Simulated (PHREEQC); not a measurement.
PHREEQC input (ion-association model, phreeqc.dat):

```
SOLUTION 1
  temp 20
  units mol/kgw
  pH 7 charge
  Cl 0.146
  Ba 0.044
  K 0.058
END
```

Output (species under 1e-10 mol/kgw left out):

```
Initial solution 1.

-----------------------------Solution composition------------------------------

	Elements           Molality       Moles

	Ba                4.400e-02   4.400e-02
	Cl                1.460e-01   1.460e-01
	K                 5.800e-02   5.800e-02

----------------------------Description of solution----------------------------

                                       pH  =   7.045      Charge balance
                                       pe  =   4.000
    Specific Conductance (µS/cm,  20°C)  = 13995
                        Density (g/cm³)  =   1.00898
                               Volume (L)  =   1.00447
                        Activity of water  =   0.996
                 Ionic strength (mol/kgw)  =   1.900e-01
                       Mass of water (kg)  =   1.000e+00
                 Total alkalinity (eq/kg)  =  -1.813e-18
                       Temperature (°C)  =  20.00
                  Electrical balance (eq)  =  -9.528e-14
 Percent error, 100*(Cat-|An|)/(Cat+|An|)  =  -0.00
                               Iterations  =   4
                                  Total H  = 1.110124e+02
                                  Total O  = 5.550622e+01

----------------------------Distribution of species----------------------------

                                               Log       Log       Log    mole V
   Species          Molality    Activity  Molality  Activity     Gamma  cm³/mol

   H+              1.126e-07   9.015e-08    -6.949    -7.045    -0.096      0.00
   OH-             1.061e-07   7.561e-08    -6.974    -7.121    -0.147     -3.76
   H2O             5.551e+01   9.958e-01     1.744    -0.002     0.000     18.05
Ba            4.400e-02
   Ba+2            4.400e-02   1.292e-02    -1.357    -1.889    -0.532    -12.08
   BaOH+           6.503e-09   4.837e-09    -8.187    -8.315    -0.129     (0)
Cl            1.460e-01
   Cl-             1.460e-01   1.053e-01    -0.836    -0.978    -0.142     18.27
K             5.800e-02
   K+              5.800e-02   4.162e-02    -1.237    -1.381    -0.144      9.16

------------------------------Saturation indices-------------------------------

  Phase               SI** log IAP   log K(293 K,   1 atm)

  H2(g)           -22.13    -25.22   -3.09  H2
  H2O(g)           -1.64     -0.00    1.63  H2O
  O2(g)           -40.73    -43.59   -2.85  O2
  Sylvite          -3.23     -2.36    0.87  KCl

**For a gas, SI = log10(fugacity). Fugacity = pressure * phi / 1 atm.
  For ideal gases, phi = 1.
```

No solid was allowed to form. Rows of some solids may be left out of the saturation table. The pe isn't typed and stays at its default of 4, so the indices of metals, sulfur and redox gases mean little.
